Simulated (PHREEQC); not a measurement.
0.027 g of hydrous ferric oxide (600 m²/g; 0.2 weak and 0.005 strong sites per Fe, Dzombak-Morel constants, diffuse double layer) in 1 kg of water with 0.05 mol/kgw of an inert sodium salt and 6.4e-06 mol/kgw NaAsO2, 1.9e-07 mol/kgw Na2HAsO4 and 4e-05 mol/kgw ZnCl2, at 25 °C; the pH is set by adding NaOH or the inert anion's acid. The system is closed to oxygen. No CO2 enters from the air. Nothing may precipitate in this run.

All values are PHREEQC results (ion-association model, wateq4f.dat), not measurements.

```
pH    As sorbed (%)  As sorbed (%)  Zn sorbed (%)  surface charge σ (C/m²)  surface potential ψ (mV)
----  -------------  -------------  -------------  -----------------------  ------------------------
4              72.9            0.0            0.0                    0.277                       157
4.5            82.3            0.0            0.0                    0.225                       146
5              86.9            0.0            0.2                    0.172                       132
5.5            89.3            0.0            1.1                    0.125                       116
6              90.6            0.0            3.2                    0.087                        98
6.5            91.1            0.0            6.2                    0.059                        79
7              90.7            0.0           16.7                    0.042                        64
7.5            88.3            0.0           36.0                    0.035                        56
8              81.6            0.0           53.9                    0.031                        52
8.5            68.4            0.0           64.4                    0.025                        43
9              52.0            0.0           66.9                    0.013                        25
9.5            33.5            0.0           66.2                    0.000                        -1
10             16.2            0.0           64.6                   -0.015                       -29
10.5            5.9            0.0           61.3                   -0.035                       -56
11              0.6            0.0           54.8                   -0.066                       -84
11.5            0.0            0.0           42.8                   -0.119                      -112
12              0.0            0.0           22.3                   -0.214                      -138
```

Along this series the solution becomes supersaturated in solids that the run did not let form, among them Zincite(c). The database has no arsenate complexes of Zn.
